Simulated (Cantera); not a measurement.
Input (Python, Cantera) and output of one run.

```python
import numpy as np
import cantera as ct

gas_names = """
    C CCL CCL2 CCL3 CCL4 CH CHCL CHCL3 CH2 CH2CL2 CH3 CH3CL CH4 C2 C2CL2 C2CL4 C2CL6 C2H C2HCL
    C2H2,acetylene C2H2,vinylidene C2H3,vinyl C2H4 C2H5 C2H6 C3 C3H3,propargyl C3H4,allene C3H4,propyne
    C3H4,cyclo- C3H5,allyl C3H6,propylene C3H6,cyclo- C3H7,n-propyl C3H7,i-propyl C3H8 C4 C4H2
    C4H4,1,3-cyclo- C4H6,butadiene C4H6,2-butyne C4H6,cyclo- C4H8,1-butene C4H8,cis2-buten
    C4H8,tr2-butene C4H8,isobutene C4H8,cyclo- C4H9,n-butyl C4H9,i-butyl C4H9,s-butyl C4H9,t-butyl
    C4H10,isobutane C4H10,n-butane C5 C5H6,1,3cyclo- C5H8,cyclo- C5H10,1-pentene C5H10,cyclo-
    C5H11,pentyl C5H11,t-pentyl C5H12,n-pentane C5H12,i-pentane CH3C(CH3)2CH3 C6H2 C6H5,phenyl C6H6
    C6H10,cyclo- C6H12,1-hexene C6H12,cyclo- C6H13,n-hexyl C7H7,benzyl C7H8 C7H14,1-heptene
    C7H15,n-heptyl C7H16,n-heptane C8H8,styrene C8H10,ethylbenz C8H16,1-octene C8H17,n-octyl
    C8H18,isooctane C8H18,n-octane C9H19,n-nonyl C10H8,naphthale C10H21,n-decyl C12H9,o-bipheny
    C12H10,bipheny CL CL2 H HCL H2 Si SiC SiC2 SiC4H12 SiCL SiCL2 SiCL3 SiCL4 SiH SiHCL3 SiH2 SiH2CL2
    SiH3 SiH3CL SiH4 Si2 Si2C Si3
""".split()
cond_names = """
    C(gr) C6H6(L) C7H8(L) C8H18(L),n-octa Si(cr) Si(L) SiC(b)
""".split()


def load(file, names, dense=False):
    # The tables refer to 1 bar. Condensed volumes are neglected.
    table = {s.name: s for s in ct.Species.list_from_file(file)}
    out = []
    for n in names:
        d = dict(table[n].input_data)
        d["thermo"] = dict(d["thermo"], **{"reference-pressure": 1e5})
        if dense:
            d["equation-of-state"] = {"model": "constant-volume", "density": "1e6 g/cm^3"}
        out.append(ct.Species.from_dict(d))
    return out


gas = ct.Solution(thermo="ideal-gas", species=load("nasa_gas.yaml", gas_names))
cond = {s.name: ct.Solution(thermo="fixed-stoichiometry", species=[s], name=s.name)
        for s in load("nasa_condensed.yaml", cond_names, dense=True)}
atoms = {
    'Si(CH3)4': {'Si': 1, 'C': 4, 'H': 12},
    'CH4': {'C': 1, 'H': 4},
    'H2': {'H': 2},
    'HCl': {'H': 1, 'CL': 1},
}
top_T = {'C(gr)': 4500, 'SiC(b)': 3050}  # K; cautious upper limits of use, not melting points


def equilibrate(T, P, feed):
    n = {}
    for name, mol in feed.items():
        for a, k in atoms[name].items():
            n[a] = n.get(a, 0.0) + k * mol
    gas.TPX = T, P, n
    mass = sum(n.values()) * gas.mean_molecular_weight
    gas.equilibrate("TP")
    valid = [c for c in cond.values() if c.min_temp <= T <= top_T.get(c.name, c.max_temp)]
    mix = ct.Mixture([(gas, mass / gas.mean_molecular_weight)] + [(c, 0.0) for c in valid])
    mix.T, mix.P = T, P
    mix.equilibrate("TP", solver="vcs", rtol=1e-11, max_steps=5000)
    return mix


results = []
feed = {'Si(CH3)4': 1, 'CH4': 0.14, 'H2': 63, 'HCl': 3.1}  # mol
for P in [100, 220, 460, 1000, 2200, 4600, 10000, 22000, 46000, 100000]:
    for T in [1548, 1648, 1748, 1848, 1948, 2048, 2148, 2248, 2348]:
        mix = equilibrate(T, P, feed)
        results.append((T, P, feed, dict(zip(mix.species_names, mix.species_moles))))

for T, P, feed, n in results:
    print(f"{T:7g} {P:10.4g}  " + (" + ".join(c for c in cond_names if n.get(c, 0) > 1e-12) or "gas only"))
```

Output:

```
   1548        100  C(gr) + SiC(b)
   1648        100  C(gr) + SiC(b)
   1748        100  C(gr) + SiC(b)
   1848        100  C(gr) + SiC(b)
   1948        100  C(gr) + SiC(b)
   2048        100  C(gr) + SiC(b)
   2148        100  C(gr)
   2248        100  C(gr)
   2348        100  C(gr)
   1548        220  C(gr) + SiC(b)
   1648        220  C(gr) + SiC(b)
   1748        220  C(gr) + SiC(b)
   1848        220  C(gr) + SiC(b)
   1948        220  C(gr) + SiC(b)
   2048        220  C(gr) + SiC(b)
   2148        220  C(gr) + SiC(b)
   2248        220  C(gr)
   2348        220  C(gr)
   1548        460  C(gr) + SiC(b)
   1648        460  C(gr) + SiC(b)
   1748        460  C(gr) + SiC(b)
   1848        460  C(gr) + SiC(b)
   1948        460  C(gr) + SiC(b)
   2048        460  C(gr) + SiC(b)
   2148        460  C(gr) + SiC(b)
   2248        460  C(gr)
   2348        460  C(gr)
   1548       1000  C(gr) + SiC(b)
   1648       1000  C(gr) + SiC(b)
   1748       1000  C(gr) + SiC(b)
   1848       1000  C(gr) + SiC(b)
   1948       1000  C(gr) + SiC(b)
   2048       1000  C(gr) + SiC(b)
   2148       1000  C(gr) + SiC(b)
   2248       1000  C(gr) + SiC(b)
   2348       1000  C(gr)
   1548       2200  C(gr) + SiC(b)
   1648       2200  C(gr) + SiC(b)
   1748       2200  C(gr) + SiC(b)
   1848       2200  C(gr) + SiC(b)
   1948       2200  C(gr) + SiC(b)
   2048       2200  C(gr) + SiC(b)
   2148       2200  C(gr) + SiC(b)
   2248       2200  C(gr) + SiC(b)
   2348       2200  C(gr)
   1548       4600  C(gr) + SiC(b)
   1648       4600  C(gr) + SiC(b)
   1748       4600  C(gr) + SiC(b)
   1848       4600  C(gr) + SiC(b)
   1948       4600  C(gr) + SiC(b)
   2048       4600  C(gr) + SiC(b)
   2148       4600  C(gr) + SiC(b)
   2248       4600  C(gr) + SiC(b)
   2348       4600  C(gr) + SiC(b)
   1548      1e+04  C(gr) + SiC(b)
   1648      1e+04  C(gr) + SiC(b)
   1748      1e+04  C(gr) + SiC(b)
   1848      1e+04  C(gr) + SiC(b)
   1948      1e+04  C(gr) + SiC(b)
   2048      1e+04  C(gr) + SiC(b)
   2148      1e+04  C(gr) + SiC(b)
   2248      1e+04  C(gr) + SiC(b)
   2348      1e+04  C(gr) + SiC(b)
   1548    2.2e+04  C(gr) + SiC(b)
   1648    2.2e+04  C(gr) + SiC(b)
   1748    2.2e+04  C(gr) + SiC(b)
   1848    2.2e+04  C(gr) + SiC(b)
   1948    2.2e+04  C(gr) + SiC(b)
   2048    2.2e+04  C(gr) + SiC(b)
   2148    2.2e+04  C(gr) + SiC(b)
   2248    2.2e+04  C(gr) + SiC(b)
   2348    2.2e+04  C(gr) + SiC(b)
   1548    4.6e+04  C(gr) + SiC(b)
   1648    4.6e+04  C(gr) + SiC(b)
   1748    4.6e+04  C(gr) + SiC(b)
   1848    4.6e+04  C(gr) + SiC(b)
   1948    4.6e+04  C(gr) + SiC(b)
   2048    4.6e+04  C(gr) + SiC(b)
   2148    4.6e+04  C(gr) + SiC(b)
   2248    4.6e+04  C(gr) + SiC(b)
   2348    4.6e+04  C(gr) + SiC(b)
   1548      1e+05  C(gr) + SiC(b)
   1648      1e+05  C(gr) + SiC(b)
   1748      1e+05  C(gr) + SiC(b)
   1848      1e+05  C(gr) + SiC(b)
   1948      1e+05  C(gr) + SiC(b)
   2048      1e+05  C(gr) + SiC(b)
   2148      1e+05  C(gr) + SiC(b)
   2248      1e+05  C(gr) + SiC(b)
   2348      1e+05  C(gr) + SiC(b)
```

Cantera equilibrium calculation (NASA polynomials, part measured and part estimated; ideal gas, pure solids and liquids). The tables' values for SiCl3 are old estimates.
